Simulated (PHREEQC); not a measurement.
PHREEQC input (ion-association model, wateq4f.dat):

```
SOLUTION 1
  temp 58
  units mol/kgw
  pH 7 charge
  K 0.11
  S(-2) 7.3e-05
  Na 7.3e-05
END
```

Output (species under 1e-10 mol/kgw left out):

```
Initial solution 1.

-----------------------------Solution composition------------------------------

	Elements           Molality       Moles

	K                 1.100e-01   1.100e-01
	Na                7.300e-05   7.300e-05
	S(-2)             7.300e-05   7.300e-05

----------------------------Description of solution----------------------------

                                       pH  =  11.992      Charge balance
                                       pe  =   4.000
                        Activity of water  =   0.996
                 Ionic strength (mol/kgw)  =   1.101e-01
                       Mass of water (kg)  =   1.000e+00
                 Total alkalinity (eq/kg)  =   1.101e-01
                       Temperature (°C)  =  58.00
                  Electrical balance (eq)  =  -1.390e-16
 Percent error, 100*(Cat-|An|)/(Cat+|An|)  =  -0.00
                               Iterations  =   9
                                  Total H  = 1.111224e+02
                                  Total O  = 5.561617e+01

----------------------------Distribution of species----------------------------

                                               Log       Log       Log    mole V
   Species          Molality    Activity  Molality  Activity     Gamma  cm³/mol

   OH-             1.100e-01   8.152e-02    -0.959    -1.089    -0.130     (0)
   H2O             5.551e+01   9.963e-01     1.744    -0.002     0.000     18.31
K             1.100e-01
   K+              1.100e-01   8.186e-02    -0.959    -1.087    -0.128     (0)
Na            7.300e-05
   Na+             7.300e-05   5.580e-05    -4.137    -4.253    -0.117     (0)
S(-2)         7.300e-05
   S-2             4.833e-05   1.660e-05    -4.316    -4.780    -0.464     (0)
   HS-             2.467e-05   1.829e-05    -4.608    -4.738    -0.130     (0)

------------------------------Saturation indices-------------------------------

  Phase               SI** log IAP   log K(331 K,   1 atm)

  H2(g)           -31.98    -35.26   -3.28  H2
  H2O(g)           -0.74     -0.00    0.74  H2O
  H2S(g)           -8.77    -10.10   -1.33  H2S
  O2(g)            -9.21    -12.27   -3.06  O2
  Sulfur           17.67      3.22  -14.45  S

**For a gas, SI = log10(fugacity). Fugacity = pressure * phi / 1 atm.
  For ideal gases, phi = 1.
```

Precipitation was switched off in this run. Complexes and solids missing from the database can't appear. Away from 25 °C the constants follow the database's enthalpies or fits; those with neither stay at their 25 °C values. The database's pK near 12.9 for HS-/S-2 is now thought far too low, so its S-2 is overstated. The polysulfide entries of wateq4f.dat were taken out for this run. Rows of some solids may be left out of the saturation table. The pe isn't typed and stays at its default of 4, so the indices of metals, sulfur and redox gases mean little. Solids whose constants lack an enthalpy keep their 25 °C log K in the table.
